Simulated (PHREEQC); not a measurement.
Part of a PHREEQC output (Pitzer model, pitzer.dat) (species under 1e-09 mol/kgw left out):

```
Initial solution 1.

-----------------------------Solution composition------------------------------

	Elements           Molality       Moles

	S(6)              2.300e+00   2.300e+00

----------------------------Description of solution----------------------------

                                       pH  =  -0.806      Charge balance
                                       pe  =   4.000
    Specific Conductance (µS/cm,  20°C)  = 440689
                        Density (g/cm³)  =   1.12893
                               Volume (L)  =   1.08561
                        Activity of water  =   0.895
                 Ionic strength (mol/kgw)  =   3.532e+00
                       Mass of water (kg)  =   1.000e+00
                 Total alkalinity (eq/kg)  =  -4.600e+00
                       Temperature (°C)  =  20.00
                  Electrical balance (eq)  =  -5.515e-09
 Percent error, 100*(Cat-|An|)/(Cat+|An|)  =  -0.00
                               Iterations  =  26
                         Gamma iterations  =   6
                      Osmotic coefficient  =   1.17678
                         Density of water  =   0.99820
                                  Total H  = 1.156124e+02
                                  Total O  = 6.470622e+01

----------------------------Distribution of species----------------------------

                                                    MacInnes  MacInnes
                                MacInnes       Log       Log       Log    mole V
   Species          Molality    Activity  Molality  Activity     Gamma  cm³/mol

   H+              2.916e+00   6.393e+00     0.465     0.806     0.341      0.00
   H2O             5.551e+01   8.953e-01     1.744    -0.048     0.000     18.05
S(6)          2.300e+00
   HSO4-           1.684e+00   1.247e+00     0.226     0.096    -0.130     41.33
   SO4-2           6.162e-01   2.350e-03    -0.210    -2.629    -2.419     23.09

------------------------------Saturation indices-------------------------------

  Phase               SI** log IAP   log K(293 K,   1 atm)

  H2O(g)           -1.68     -0.05    1.63  H2O

**For a gas, SI = log10(fugacity). Fugacity = pressure * phi / 1 atm.
  For ideal gases, phi = 1.
```

What share of the S does its main species hold, and what mean charge does dissolved S carry?

HSO4- holds 73 % of the S; over all its species the charge per S is -1.27.

This is a speciation only: nothing precipitates in the calculation. In brines, pH and single-ion activities rest on the MacInnes convention. Rows of some solids may be left out of the saturation table. The pe isn't typed and stays at its default of 4, so the indices of metals, sulfur and redox gases mean little.
